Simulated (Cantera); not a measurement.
An isothermal, constant-pressure homogeneous reactor starts with 2.47 % CH4, 88.1 % H2, 1.76 % CO2, 7.67 % N2, at 2425 K and 0.290 bar.

Detailed kinetics in Cantera: GRI-Mech 3.0 (53 species, 325 reactions).

x: mole fraction; the columns are a selection and need not sum to one.

```json
[
 {"t (s)": "0.000200", "x CH4": "0.00669", "x H2": "0.856", "x CO2": "0.000777", "x CH2": "?", "x CO": "0.0170"},
 {"t (s)": "0.000493", "x CH4": "0.00209", "x H2": "0.856", "x CO2": "5.57e-5", "x CH2": "?", "x CO": "0.0187"},
 {"t (s)": "0.00121", "x CH4": "0.000844", "x H2": "0.856", "x CO2": "5.24e-5", "x CH2": "?", "x CO": "0.0207"},
 {"t (s)": "0.00299", "x CH4": "0.000551", "x H2": "0.857", "x CO2": "4.33e-5", "x CH2": "?", "x CO": "0.0245"},
 {"t (s)": "0.00737", "x CH4": "0.000319", "x H2": "0.859", "x CO2": "2.51e-5", "x CH2": "?", "x CO": "0.0290"},
 {"t (s)": "0.0182", "x CH4": "0.000145", "x H2": "0.860", "x CO2": "7.79e-6", "x CH2": "?", "x CO": "0.0321"},
 {"t (s)": "0.0447", "x CH4": "4.83e-5", "x H2": "0.860", "x CO2": "7.46e-7", "x CH2": "?", "x CO": "0.0332"},
 {"t (s)": "0.110", "x CH4": "2.22e-5", "x H2": "0.860", "x CO2": "1.28e-8", "x CH2": "8.33e-7", "x CO": "0.0333"},
 {"t (s)": "0.271", "x CH4": "2.18e-5", "x H2": "0.860", "x CO2": "8.78e-9", "x CH2": "8.16e-7", "x CO": "0.0333"},
 {"t (s)": "0.669", "x CH4": "2.14e-5", "x H2": "0.860", "x CO2": "8.39e-9", "x CH2": "8.02e-7", "x CO": "0.0333"},
 {"t (s)": "1.65", "x CH4": "2.06e-5", "x H2": "0.860", "x CO2": "7.75e-9", "x CH2": "7.69e-7", "x CO": "0.0333"},
 {"t (s)": "4.06", "x CH4": "1.87e-5", "x H2": "0.860", "x CO2": "6.93e-9", "x CH2": "?", "x CO": "0.0333"},
 {"t (s)": "10.0", "x CH4": "1.55e-5", "x H2": "0.860", "x CO2": "6.09e-9", "x CH2": "?", "x CO": "0.0333"}
]
```

Question: Some entries are withheld; supply them.

Answer: 
- 0.000200, x CH2: 8.27e-5
- 0.000493, x CH2: 4.03e-5
- 0.00121, x CH2: 2.17e-5
- 0.00299, x CH2: 1.65e-5
- 0.00737, x CH2: 1.06e-5
- 0.0182, x CH2: 5.22e-6
- 0.0447, x CH2: 1.80e-6
- 4.06, x CH2: 6.99e-7
- 10.0, x CH2: 5.81e-7
